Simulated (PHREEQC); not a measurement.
PHREEQC input (Pitzer model, pitzer.dat):

```
SOLUTION 1
  temp 25
  units mmol/kgw
  pH 2.8
  Na 57.6
  K 7.18e-05
  Ca 23.9
  Mg 15.6
  Cl 33.9 charge
  S(6) 53.3
  Br 0.689
END
```

Output (species under 1e-12 mol/kgw left out):

```
Initial solution 1.

-----------------------------Solution composition------------------------------

	Elements           Molality       Moles

	Br                6.890e-04   6.890e-04
	Ca                2.390e-02   2.390e-02
	Cl                3.352e-02   3.352e-02  Charge balance
	K                 7.180e-08   7.180e-08
	Mg                1.560e-02   1.560e-02
	Na                5.760e-02   5.760e-02
	S(6)              5.330e-02   5.330e-02

----------------------------Description of solution----------------------------

                                       pH  =   2.800
                                       pe  =   4.000
    Specific Conductance (µS/cm,  25°C)  = 12668
                        Density (g/cm³)  =   1.00526
                               Volume (L)  =   1.00375
                        Activity of water  =   0.997
                 Ionic strength (mol/kgw)  =   2.296e-01
                       Mass of water (kg)  =   1.000e+00
                 Total alkalinity (eq/kg)  =  -4.213e-03
                       Temperature (°C)  =  25.00
                  Electrical balance (eq)  =  -1.245e-11
 Percent error, 100*(Cat-|An|)/(Cat+|An|)  =  -0.00
                               Iterations  =  12
                         Gamma iterations  =   4
                      Osmotic coefficient  =   0.77159
                         Density of water  =   0.99704
                                  Total H  = 1.110166e+02
                                  Total O  = 5.571942e+01

----------------------------Distribution of species----------------------------

                                                    MacInnes  MacInnes
                                MacInnes       Log       Log       Log    mole V
   Species          Molality    Activity  Molality  Activity     Gamma  cm³/mol

   H+              2.217e-03   1.585e-03    -2.654    -2.800    -0.146      0.00
   OH-             1.029e-11   6.370e-12   -10.987   -11.196    -0.208     -3.44
   H2O             5.551e+01   9.974e-01     1.744    -0.001     0.000     18.07
Br            6.890e-04
   Br-             6.890e-04   4.920e-04    -3.162    -3.308    -0.146     25.06
Ca            2.390e-02
   Ca+2            2.390e-02   5.002e-03    -1.622    -2.301    -0.679    -17.16
Cl            3.352e-02
   Cl-             3.352e-02   2.369e-02    -1.475    -1.626    -0.151     18.49
K             7.180e-08
   K+              7.180e-08   5.212e-08    -7.144    -7.283    -0.139      9.37
Mg            1.560e-02
   Mg+2            1.560e-02   3.902e-03    -1.807    -2.409    -0.602    -20.87
   MgOH+           5.261e-12   3.812e-12   -11.279   -11.419    -0.140     (0)
Na            5.760e-02
   Na+             5.760e-02   4.282e-02    -1.240    -1.368    -0.129     -0.89
S(6)          5.330e-02
   SO4-2           5.130e-02   9.612e-03    -1.290    -2.017    -0.727     16.65
   HSO4-           1.996e-03   1.451e-03    -2.700    -2.838    -0.138     40.68

------------------------------Saturation indices-------------------------------

  Phase               SI** log IAP   log K(298 K,   1 atm)

  Arcanite        -14.70    -16.58   -1.88  K2SO4
  Bischofite      -10.26     -5.67    4.59  MgCl2:6H2O
  Brucite         -13.92    -24.80  -10.88  Mg(OH)2
  Carnallite      -19.00    -14.57    4.42  KMgCl3:6H2O
  Epsomite         -2.59     -4.43   -1.85  MgSO4:7H2O
  Glaserite       -23.45    -27.25   -3.80  NaK3(SO4)2
  Glauberite       -3.72     -9.07   -5.35  Na2Ca(SO4)2
  Goergeyite       -8.81    -38.17  -29.37  K2Ca5(SO4)6H2O
  Gypsum            0.28     -4.32   -4.60  CaSO4:2H2O
  H2O(g)           -1.50     -0.00    1.50  H2O
  Halite           -4.58     -2.99    1.58  NaCl
  Hexahydrite      -2.86     -4.43   -1.57  MgSO4:6H2O
  Kainite         -13.14    -13.34   -0.19  KMgClSO4:3H2O
  Kieserite        -4.16     -4.43   -0.27  MgSO4:H2O
  Leonhardite      -3.54     -4.43   -0.89  MgSO4:4H2O
  Leonite         -17.03    -21.01   -3.98  K2Mg(SO4)2:4H2O
  MgCl2_2H2O      -20.22     -5.66   14.56  MgCl2:2H2O
  MgCl2_4H2O      -12.64     -5.66    6.98  MgCl2:4H2O
  Mirabilite       -3.53     -4.77   -1.24  Na2SO4:10H2O
  Misenite        -78.38    -89.18  -10.81  K8H6(SO4)7
  Pentahydrite     -3.15     -4.43   -1.28  MgSO4:5H2O
  Polyhalite      -15.90    -29.65  -13.74  K2MgCa2(SO4)4:2H2O
  Portlandite     -19.50    -24.69   -5.19  Ca(OH)2
  Schoenite       -16.69    -21.02   -4.33  K2Mg(SO4)2:6H2O
  Sylvite          -9.81     -8.91    0.90  KCl
  Syngenite       -14.47    -20.90   -6.43  K2Ca(SO4)2:H2O
  Thenardite       -4.45     -4.75   -0.30  Na2SO4

**For a gas, SI = log10(fugacity). Fugacity = pressure * phi / 1 atm.
  For ideal gases, phi = 1.
```

This is a speciation only: nothing precipitates in the calculation. Saturation is exceeded, for instance for Gypsum; the values hold only as long as no solid forms. Rows of some solids may be left out of the saturation table. The pe isn't typed and stays at its default of 4, so the indices of metals, sulfur and redox gases mean little.
